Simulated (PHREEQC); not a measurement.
PHREEQC input (ion-association model, wateq4f.dat):

```
SOLUTION 1
  temp 25
  units mol/kgw
  pH 7 charge
  S(-2) 0.029
  Na 0.209063
  As(3) 6.3e-05
END
```

Output (species under 1e-10 mol/kgw left out):

```
Initial solution 1.

-----------------------------Solution composition------------------------------

	Elements           Molality       Moles

	As(3)             6.300e-05   6.300e-05
	Na                2.091e-01   2.091e-01
	S(-2)             2.900e-02   2.900e-02

----------------------------Description of solution----------------------------

                                       pH  =  13.043      Charge balance
                                       pe  =   4.000
                        Activity of water  =   0.993
                 Ionic strength (mol/kgw)  =   2.313e-01
                       Mass of water (kg)  =   1.000e+00
                 Total alkalinity (eq/kg)  =   2.091e-01
                       Temperature (°C)  =  25.00
                  Electrical balance (eq)  =   1.690e-14
 Percent error, 100*(Cat-|An|)/(Cat+|An|)  =   0.00
                               Iterations  =  11
                                  Total H  = 1.111771e+02
                                  Total O  = 5.566419e+01

----------------------------Distribution of species----------------------------

                                               Log       Log       Log    mole V
   Species          Molality    Activity  Molality  Activity     Gamma  cm³/mol

   OH-             1.578e-01   1.097e-01    -0.802    -0.960    -0.158     (0)
   H2O             5.551e+01   9.933e-01     1.744    -0.003     0.000     18.07
As(3)         6.300e-05
   H2AsO3-         5.971e-05   4.424e-05    -4.224    -4.354    -0.130     (0)
   HAsO3-2         3.231e-06   9.737e-07    -5.491    -6.012    -0.521     (0)
   AsO3-3          3.185e-08   2.143e-09    -7.497    -8.669    -1.172     (0)
   AsS(OH)(HS)-    1.735e-08   1.265e-08    -7.761    -7.898    -0.137     (0)
   H3AsO3          5.372e-09   5.666e-09    -8.270    -8.247     0.023     (0)
Na            2.091e-01
   Na+             2.091e-01   1.539e-01    -0.680    -0.813    -0.133     (0)
S(-2)         2.900e-02
   S-2             2.221e-02   6.287e-03    -1.653    -2.202    -0.548     (0)
   HS-             6.789e-03   4.719e-03    -2.168    -2.326    -0.158     (0)
   AsS(OH)(HS)-    1.735e-08   1.265e-08    -7.761    -7.898    -0.137     (0)
   H2S             3.547e-09   3.741e-09    -8.450    -8.427     0.023     (0)

------------------------------Saturation indices-------------------------------

  Phase               SI** log IAP   log K(298 K,   1 atm)

  Arsenolite      -15.10    -16.48   -1.38  As2O3
  As2S3(am)       -17.68    -62.58  -44.90  As2S3
  As_native       -46.83    -59.37  -12.53  As
  Claudetite      -15.14    -16.48   -1.34  As2O3
  H2(g)           -34.09    -37.24   -3.15  H2
  H2O(g)           -1.51     -0.00    1.51  H2O
  H2S(g)           -7.43     -8.43   -1.00  H2S
  O2(g)           -15.02    -17.92   -2.89  O2
  Orpiment        -16.28    -62.58  -46.30  As2S3
  Realgar         -20.71    -40.65  -19.94  AsS
  Sulfur           20.82      5.80  -15.03  S

**For a gas, SI = log10(fugacity). Fugacity = pressure * phi / 1 atm.
  For ideal gases, phi = 1.
```

Precipitation was switched off in this run. Complexes and solids missing from the database can't appear. With this much S-2 the pH rests on the database's HS-/S-2 constant; if that pK is higher, the solution is more alkaline. The database's pK near 12.9 for HS-/S-2 is now thought far too low, so its S-2 is overstated. The polysulfide entries of wateq4f.dat were taken out for this run. Rows of some solids may be left out of the saturation table. The pe isn't typed and stays at its default of 4, so the indices of metals, sulfur and redox gases mean little.
